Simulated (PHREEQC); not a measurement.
A solution holds 0.0063 mol H3AsO4, 0.00027 mol NaHCO3, 0.00041 mol CuSO4 and 7.8e-05 mol Cu(NO3)2 per kg of water, at 20 °C. Closed to the air; pH follows from the charge balance.

Model: ion-association model, wateq4f.dat, run in PHREEQC.

This is a speciation only: nothing precipitates in the calculation.

Task: Order these S species by the share of S that they hold, largest first: SO4-2, HSO4-, CuSO4.

Result: SO4-2 (78 %), HSO4- (18 %), CuSO4 (3.9 %)

The pH is 2.47 and the ionic strength 0.00562 mol/kgw. Complexes and solids missing from the database can't appear. The database has no arsenate complexes of Cu.
